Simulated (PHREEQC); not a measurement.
A solution holds 0.0028 mol H3AsO3 and 0.0046 mol NaHCO3 per kg of water, at 90 °C. Closed to the air; pH follows from the charge balance.

The numbers come from PHREEQC with the ion-association model, wateq4f.dat.

Question: The ionic strength comes out as 0.00459 mol/kgw. What activity coefficients do Na+, OH-, NaCO3-, H2AsO3-, CO3-2 get?

Answer: Na+ 0.92, OH- 0.92, NaCO3- 0.92, H2AsO3- 0.92, CO3-2 0.72.

No solid was allowed to form. Away from 25 °C the constants follow the database's enthalpies or fits; those with neither stay at their 25 °C values.
